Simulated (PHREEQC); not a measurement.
PHREEQC input (ion-association model, phreeqc.dat):

```
SOLUTION 1
  temp 25
  units mol/kgw
  pH 7 charge
  P 0.02
  F 0.027
  Na 0.027
  Cl 0.00087
  K 0.00087
END
```

Output:

```
Initial solution 1.

-----------------------------Solution composition------------------------------

	Elements           Molality       Moles

	Cl                8.700e-04   8.700e-04
	F                 2.700e-02   2.700e-02
	K                 8.700e-04   8.700e-04
	Na                2.700e-02   2.700e-02
	P                 2.000e-02   2.000e-02

----------------------------Description of solution----------------------------

                                       pH  =   2.923      Charge balance
                                       pe  =   4.000
    Specific Conductance (µS/cm,  25°C)  = 2741
                        Density (g/cm³)  =   0.99931
                               Volume (L)  =   1.00385
                        Activity of water  =   0.999
                 Ionic strength (mol/kgw)  =   2.912e-02
                       Mass of water (kg)  =   1.000e+00
                 Total alkalinity (eq/kg)  =  -2.000e-02
                       Temperature (°C)  =  25.00
                  Electrical balance (eq)  =  -1.373e-16
 Percent error, 100*(Cat-|An|)/(Cat+|An|)  =  -0.00
                               Iterations  =  10
                                  Total H  = 1.110724e+02
                                  Total O  = 5.558622e+01

----------------------------Distribution of species----------------------------

                                               Log       Log       Log    mole V
   Species          Molality    Activity  Molality  Activity     Gamma  cm³/mol

   H+              1.365e-03   1.195e-03    -2.865    -2.923    -0.058      0.00
   OH-             1.001e-11   8.462e-12   -11.000   -11.073    -0.073     -3.95
   H2O             5.551e+01   9.987e-01     1.744    -0.001     0.000     18.07
Cl            8.700e-04
   Cl-             8.700e-04   7.374e-04    -3.060    -3.132    -0.072     18.20
F             2.700e-02
   HF              1.542e-02   1.553e-02    -1.812    -1.809     0.003     12.50
   F-              1.025e-02   8.667e-03    -1.989    -2.062    -0.073     -1.18
   HF2-            6.066e-04   5.164e-04    -3.217    -3.287    -0.070     22.19
   NaF             1.138e-04   1.145e-04    -3.944    -3.941     0.003      7.26
H(0)          2.007e-17
   H2              1.004e-17   1.010e-17   -16.998   -16.996     0.003     28.61
K             8.700e-04
   K+              8.700e-04   7.365e-04    -3.060    -3.133    -0.072      9.13
   KHPO4-          1.298e-09   1.113e-09    -8.887    -8.953    -0.067     38.27
Na            2.700e-02
   Na+             2.689e-02   2.297e-02    -1.570    -1.639    -0.068     -1.28
   NaF             1.138e-04   1.145e-04    -3.944    -3.941     0.003      7.26
   NaHPO4-         4.048e-08   3.471e-08    -7.393    -7.460    -0.067     35.60
   NaOH            1.930e-23   1.943e-23   -22.714   -22.711     0.003     (0)
O(0)          0.000e+00
   O2              0.000e+00   0.000e+00   -58.393   -58.390     0.003     30.40
P             2.000e-02
   H2PO4-          1.739e-02   1.491e-02    -1.760    -1.826    -0.067     33.37
   H3PO4           2.605e-03   2.623e-03    -2.584    -2.581     0.003     47.41
   HPO4-2          1.450e-06   7.751e-07    -5.839    -6.111    -0.272      7.23
   NaHPO4-         4.048e-08   3.471e-08    -7.393    -7.460    -0.067     35.60
   KHPO4-          1.298e-09   1.113e-09    -8.887    -8.953    -0.067     38.27
   PO4-3           1.276e-15   2.925e-16   -14.894   -15.534    -0.640    -22.09

------------------------------Saturation indices-------------------------------

  Phase               SI** log IAP   log K(298 K,   1 atm)

  H2(g)           -13.89    -17.00   -3.10  H2
  H2O(g)           -1.50     -0.00    1.50  H2O
  Halite           -6.34     -4.77    1.57  NaCl
  O2(g)           -55.50    -58.39   -2.89  O2
  Sylvite          -7.17     -6.27    0.90  KCl

**For a gas, SI = log10(fugacity). Fugacity = pressure * phi / 1 atm.
  For ideal gases, phi = 1.
```

Precipitation was switched off in this run. Rows of some solids may be left out of the saturation table. The pe isn't typed and stays at its default of 4, so the indices of metals, sulfur and redox gases mean little.
